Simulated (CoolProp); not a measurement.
The fluid at 298.15 K and 0.308 MPa is throttled through a valve to 0.206 MPa with no heat exchange. The same conditions are run with several fluids, on thermodynamics alone (safety and materials aside).

Values from CoolProp's reference Helmholtz-energy equation of state of each fluid (acetone: Lemmon 2006; n-perfluoropentane: Gao 2022; R1233zd(E): Akasaka 2022; R245fa: Akasaka 2015; toluene: Lemmon 2006).

Q: Rank acetone, n-perfluoropentane, R1233zd(E), R245fa, toluene by final density (kg/m³), highest first.

A: n-perfluoropentane (1610), R245fa (1340), R1233zd(E) (1260), toluene (862), acetone (785)
